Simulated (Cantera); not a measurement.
A perfectly stirred reactor is fed with 39.5 % CH₄, 47.4 % CO₂, 13.0 % H₂, 0.126 % N₂, at 5.00 bar; it is held at 2075 K, and followed from long to short residence time.

Cantera simulation using GRI-Mech 3.0 (53 species, 325 reactions); the numbers are that mechanism's predictions, not measurements.

x: mole fraction; the columns are a selection and need not sum to one.

```json
[
 {"τ (s)": "0.52", "x CH₄": "0.00248", "x CO₂": "0.00904", "x H₂": "0.468", "x H": "0.000819", "x CH₂": "?", "x HO₂": "1.11e-12"},
 {"τ (s)": "0.21", "x CH₄": "0.00405", "x CO₂": "0.0107", "x H₂": "0.459", "x H": "0.000811", "x CH₂": "?", "x HO₂": "1.53e-12"},
 {"τ (s)": "0.083", "x CH₄": "0.00642", "x CO₂": "0.0137", "x H₂": "0.445", "x H": "0.000798", "x CH₂": "?", "x HO₂": "2.47e-12"},
 {"τ (s)": "0.033", "x CH₄": "0.00980", "x CO₂": "0.0187", "x H₂": "0.423", "x H": "0.000777", "x CH₂": "?", "x HO₂": "4.44e-12"},
 {"τ (s)": "0.013", "x CH₄": "0.0146", "x CO₂": "0.0268", "x H₂": "0.392", "x H": "0.000747", "x CH₂": "?", "x HO₂": "8.56e-12"},
 {"τ (s)": "0.0053", "x CH₄": "0.0212", "x CO₂": "0.0390", "x H₂": "0.356", "x H": "0.000706", "x CH₂": "?", "x HO₂": "1.62e-11"},
 {"τ (s)": "0.0021", "x CH₄": "0.0309", "x CO₂": "0.0595", "x H₂": "0.317", "x H": "0.000656", "x CH₂": "?", "x HO₂": "2.94e-11"},
 {"τ (s)": "0.00086", "x CH₄": "0.0455", "x CO₂": "0.0928", "x H₂": "0.285", "x H": "0.000604", "x CH₂": "?", "x HO₂": "4.61e-11"},
 {"τ (s)": "0.00034", "x CH₄": "0.0716", "x CO₂": "0.151", "x H₂": "0.270", "x H": "0.000559", "x CH₂": "?", "x HO₂": "6.02e-11"}
]
```

Task: Fill in the missing entries.

Result: 
- 0.52, x CH₂: 2.07e-7
- 0.21, x CH₂: 3.54e-7
- 0.083, x CH₂: 5.98e-7
- 0.033, x CH₂: 9.95e-7
- 0.013, x CH₂: 1.65e-6
- 0.0053, x CH₂: 2.63e-6
- 0.0021, x CH₂: 4.08e-6
- 0.00086, x CH₂: 5.80e-6
- 0.00034, x CH₂: 7.49e-6
